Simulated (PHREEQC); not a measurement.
Predominance of As at 25 °C: total As 0.002 mol/kgw, in an inert sodium salt; pH is set by adding NaOH or an inert acid, and the ionic strength runs from 0.016 to 0.16 mol/kgw over the map. No CO2 enters from the air. The second axis is pe, inside the stability field of water, with full redox equilibrium. The run lets Arsenolite, As_native precipitate or redissolve, and no other solid.  Each point names the form that holds most of the As.

The numbers come from PHREEQC with the ion-association model, wateq4f.dat.

### Question
Which form predominates at each of these points? (1) pH 10, pe 3.5 (Eh 0.21 V); (2) pH 3, pe 3.5 (Eh 0.21 V); (3) pH 13, pe -2.5 (Eh -0.15 V); (4) pH 1, pe 14 (Eh 0.83 V).

### Answer
(1) HAsO4-2; (2) H3AsO3 (aq); (3) AsO4-3; (4) H3AsO4 (aq).

Phases and species missing from the database can't appear, and slow reactions may keep a real system off this map.
